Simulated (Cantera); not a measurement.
An isothermal, constant-pressure homogeneous reactor starts with CH4 : CO2 : N2 = 1 : 0.99 : 0.0055 (molar parts), at 2000 K and 5.00 bar.

Detailed kinetics in Cantera: GRI-Mech 3.0 (53 species, 325 reactions).

x: mole fraction; the columns are a selection and need not sum to one.

| t (s) | x CH4 | x CO2 | x H2O2 | x CH2 | x O2 | x HCO |
|---|---|---|---|---|---|---|
| 3.00e-6 | 0.484 | 0.493 | <1e-12 | 4.37e-6 | 5.88e-12 | 2.11e-7 |
| 1.24e-5 | 0.400 | 0.470 | 1.77e-12 | 9.01e-6 | 6.57e-11 | 1.38e-6 |
| 5.10e-5 | 0.223 | 0.378 | 8.24e-12 | 4.97e-6 | 5.40e-10 | 6.40e-7 |
| 0.000211 | 0.0845 | 0.224 | 3.86e-11 | 3.36e-6 | 2.10e-9 | 2.92e-7 |
| 0.000868 | 0.0238 | 0.0712 | 1.06e-10 | 2.78e-6 | 3.85e-9 | 2.72e-7 |
| 0.00358 | [?] | [?] | 3.90e-11 | [?] | [?] | [?] |
| 0.0148 | 0.00924 | 0.0167 | 6.85e-12 | 4.41e-7 | 3.08e-10 | 3.81e-7 |
| 0.0609 | 0.00424 | 0.00552 | <1e-12 | 1.40e-7 | 3.86e-11 | 4.30e-7 |
| 0.251 | [?] | [?] | <1e-12 | [?] | 2.69e-12 | 4.50e-7 |
| 1.04 | 0.00101 | 0.000237 | <1e-12 | 2.79e-8 | <1e-12 | 4.57e-7 |
| 4.28 | 0.000805 | 2.41e-5 | <1e-12 | 2.21e-8 | <1e-12 | 4.58e-7 |
| 17.6 | 0.000800 | 1.98e-5 | <1e-12 | 2.19e-8 | <1e-12 | 4.58e-7 |
| 72.7 | 0.000799 | 1.98e-5 | <1e-12 | 2.19e-8 | <1e-12 | 4.58e-7 |
| 300 | 0.000795 | 1.99e-5 | <1e-12 | 2.18e-8 | <1e-12 | 4.58e-7 |

Question: Complete the blanks.

Answer: 
- 0.00358, x CH4: 0.0158
- 0.00358, x CO2: 0.0377
- 0.00358, x CH2: 1.31e-6
- 0.00358, x O2: 1.46e-9
- 0.00358, x HCO: 3.14e-7
- 0.251, x CH4: 0.00189
- 0.251, x CO2: 0.00140
- 0.251, x CH2: 5.39e-8
